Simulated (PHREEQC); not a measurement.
PHREEQC input (ion-association model, wateq4f.dat):

```
SOLUTION 1
  temp 25
  units mmol/kgw
  pH 7 charge
  Cl 10.9
  Cd 3.7
  Na 3.5
END
```

Output (species under 1e-08 mol/kgw left out):

```
Initial solution 1.

-----------------------------Solution composition------------------------------

	Elements           Molality       Moles

	Cd                3.700e-03   3.700e-03
	Cl                1.090e-02   1.090e-02
	Na                3.500e-03   3.500e-03

----------------------------Description of solution----------------------------

                                       pH  =   6.116      Charge balance
                                       pe  =   4.000
                        Activity of water  =   1.000
                 Ionic strength (mol/kgw)  =   1.179e-02
                       Mass of water (kg)  =   1.000e+00
                 Total alkalinity (eq/kg)  =   5.326e-15
                       Temperature (°C)  =  25.00
                  Electrical balance (eq)  =   5.888e-13
 Percent error, 100*(Cat-|An|)/(Cat+|An|)  =   0.00
                               Iterations  =   4
                                  Total H  = 1.110124e+02
                                  Total O  = 5.550622e+01

----------------------------Distribution of species----------------------------

                                               Log       Log       Log    mole V
   Species          Molality    Activity  Molality  Activity     Gamma  cm³/mol

   H+              8.436e-07   7.660e-07    -6.074    -6.116    -0.042      0.00
   OH-             1.463e-08   1.307e-08    -7.835    -7.884    -0.049     (0)
   H2O             5.551e+01   9.997e-01     1.744    -0.000     0.000     18.07
Cd            3.700e-03
   Cd+2            2.315e-03   1.486e-03    -2.635    -2.828    -0.193     (0)
   CdCl+           1.341e-03   1.201e-03    -2.872    -2.921    -0.048     (0)
   CdCl2           4.223e-05   4.235e-05    -4.374    -4.373     0.001     (0)
   CdOHCl          6.455e-07   6.473e-07    -6.190    -6.189     0.001     (0)
   CdCl3-          2.526e-07   2.261e-07    -6.598    -6.646    -0.048     (0)
   CdOH+           1.802e-07   1.613e-07    -6.744    -6.792    -0.048     (0)
Cl            1.090e-02
   Cl-             9.473e-03   8.461e-03    -2.024    -2.073    -0.049     (0)
   CdCl+           1.341e-03   1.201e-03    -2.872    -2.921    -0.048     (0)
   CdCl2           4.223e-05   4.235e-05    -4.374    -4.373     0.001     (0)
   CdOHCl          6.455e-07   6.473e-07    -6.190    -6.189     0.001     (0)
   CdCl3-          2.526e-07   2.261e-07    -6.598    -6.646    -0.048     (0)
Na            3.500e-03
   Na+             3.500e-03   3.137e-03    -2.456    -2.504    -0.048     (0)

------------------------------Saturation indices-------------------------------

  Phase               SI** log IAP   log K(298 K,   1 atm)

  Cd(gamma)       -24.42    -10.83   13.59  Cd
  Cd(OH)2          -4.25      9.40   13.65  Cd(OH)2
  Cd(OH)2(a)       -4.33      9.40   13.73  Cd(OH)2
  CdCl2            -6.29     -6.97   -0.68  CdCl2
  CdCl2:2.5H2O     -5.03     -6.97   -1.94  CdCl2:2.5H2O
  CdCl2:H2O        -5.26     -6.97   -1.71  CdCl2:H2O
  CdMetal         -24.32    -10.83   13.49  Cd
  CdOHCl           -2.30      1.22    3.52  CdOHCl
  H2(g)           -20.23    -23.38   -3.15  H2
  H2O(g)           -1.51     -0.00    1.51  H2O
  Halite           -6.16     -4.58    1.58  NaCl
  Monteponite      -4.37      9.40   13.77  CdO
  O2(g)           -42.72    -45.62   -2.89  O2

**For a gas, SI = log10(fugacity). Fugacity = pressure * phi / 1 atm.
  For ideal gases, phi = 1.
```

Precipitation was switched off in this run. Complexes and solids missing from the database can't appear. Rows of some solids may be left out of the saturation table. The pe isn't typed and stays at its default of 4, so the indices of metals, sulfur and redox gases mean little.
